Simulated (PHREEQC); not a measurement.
Na2CO3 is added in steps, without added water, to 1 kg of water holding 0.084 mol HF, 6.7e-05 mol (NH4)2SiF6, 0.00033 mol H3BO3 and 0.00043 mol HCl, at 20 °C. O2 is buffered at 0.21 atm. CO2 from the air is kept out. The run lets SiO2(a), Halite, Nahcolite, Natron precipitate or redissolve, and no other solid.

Base run: PHREEQC, ion-association model, wateq4f.dat. Each further column changes one thing. The table gives H4SiO4 (mol/kgw).

```csv
Na2CO3 added (mol),base,diluted 5-fold with water,HCl replaced by NaCl at the same molality,HCl from 0.00043 to 0.000387 mol/kgw,no solid may form
0,2.41e-13,8.24e-11,2.30e-13,2.40e-13,2.41e-13
0.017,4.51e-14,1.31e-5,4.54e-14,4.52e-14,4.51e-14
0.0255,9.11e-14,7.51e-6,9.40e-14,9.14e-14,9.11e-14
0.0425,2.26e-8,4.40e-6,3.57e-8,2.37e-8,2.26e-8
0.051,4.58e-5,3.74e-6,4.77e-5,4.60e-5,4.58e-5
0.068,6.69e-5,2.93e-6,6.69e-5,6.69e-5,6.69e-5
0.0765,6.68e-5,2.67e-6,6.68e-5,6.68e-5,6.68e-5
0.0935,6.04e-5,2.29e-6,6.01e-5,6.03e-5,6.04e-5
0.102,5.55e-5,2.14e-6,5.52e-5,5.55e-5,5.55e-5
0.119,4.81e-5,1.91e-6,4.79e-5,4.81e-5,4.81e-5
0.1275,4.53e-5,1.82e-6,4.51e-5,4.53e-5,4.53e-5
0.1445,4.07e-5,1.66e-6,4.05e-5,4.07e-5,4.07e-5
0.153,3.89e-5,1.60e-6,3.87e-5,3.88e-5,3.89e-5
0.17,3.57e-5,1.48e-6,3.55e-5,3.57e-5,3.57e-5
```

wateq4f.dat counts part of the HF as a dimer, H2F2, which phreeqc.dat doesn't know; its constant is uncertain. SiF6-2 is the database's only silicon fluoride. Real BF4- forms and hydrolyses slowly; the run takes it at equilibrium.
